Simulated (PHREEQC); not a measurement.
PHREEQC input (Pitzer model, pitzer.dat):

```
SOLUTION 1
  temp 83
  units mol/kgw
  pH 7 charge
  Na 6.2
  Cl 0.37
  K 0.37
  Si 8.1e-05
END
```

Output (species under 1e-10 mol/kgw left out):

```
Initial solution 1.

-----------------------------Solution composition------------------------------

	Elements           Molality       Moles

	Cl                3.700e-01   3.700e-01
	K                 3.700e-01   3.700e-01
	Na                6.200e+00   6.200e+00
	Si                8.100e-05   8.100e-05

----------------------------Description of solution----------------------------

                                       pH  =  13.698      Charge balance
                                       pe  =   4.000
    Specific Conductance (µS/cm,  83°C)  = 1123897
                        Density (g/cm³)  =   1.16470
                               Volume (L)  =   1.09520
                        Activity of water  =   0.740
                 Ionic strength (mol/kgw)  =   6.570e+00
                       Mass of water (kg)  =   1.000e+00
                 Total alkalinity (eq/kg)  =   6.200e+00
                       Temperature (°C)  =  83.00
                  Electrical balance (eq)  =  -1.831e-08
 Percent error, 100*(Cat-|An|)/(Cat+|An|)  =  -0.00
                               Iterations  =  24
                         Gamma iterations  =   6
                      Osmotic coefficient  =   1.27099
                         Density of water  =   0.96989
                                  Total H  = 1.172124e+02
                                  Total O  = 6.170638e+01

----------------------------Distribution of species----------------------------

                                                    MacInnes  MacInnes
                                MacInnes       Log       Log       Log    mole V
   Species          Molality    Activity  Molality  Activity     Gamma  cm³/mol

   OH-             6.200e+00   1.086e+01     0.792     1.036     0.244      6.57
   H2O             5.551e+01   7.402e-01     1.744    -0.131     0.000     18.58
Cl            3.700e-01
   Cl-             3.700e-01   2.327e-01    -0.432    -0.633    -0.201     20.29
K             3.700e-01
   K+              3.700e-01   3.370e-01    -0.432    -0.472    -0.041     12.47
Na            6.200e+00
   Na+             6.200e+00   3.948e+00     0.792     0.596    -0.196      1.82
Si            8.100e-05
   H2SiO4-2        8.099e-05   2.406e-07    -4.092    -6.619    -2.527     (0)
   H3SiO4-         1.389e-08   4.837e-09    -7.857    -8.315    -0.458     31.45

------------------------------Saturation indices-------------------------------

  Phase               SI** log IAP   log K(356 K,   1 atm)

  Chalcedony       -9.56    -12.54   -2.99  SiO2
  H2O(g)           -0.41     -0.13    0.28  H2O
  Halite           -1.64     -0.04    1.61  NaCl
  Quartz           -9.28    -12.54   -3.26  SiO2
  SiO2(a)         -10.28    -12.54   -2.26  SiO2
  Sylvite          -2.39     -1.11    1.28  KCl

**For a gas, SI = log10(fugacity). Fugacity = pressure * phi / 1 atm.
  For ideal gases, phi = 1.
```

Precipitation was switched off in this run. In brines, pH and single-ion activities rest on the MacInnes convention. Away from 25 °C the constants follow the database's enthalpies or fits; those with neither stay at their 25 °C values. Rows of some solids may be left out of the saturation table. The pe isn't typed and stays at its default of 4, so the indices of metals, sulfur and redox gases mean little. Solids whose constants lack an enthalpy keep their 25 °C log K in the table.
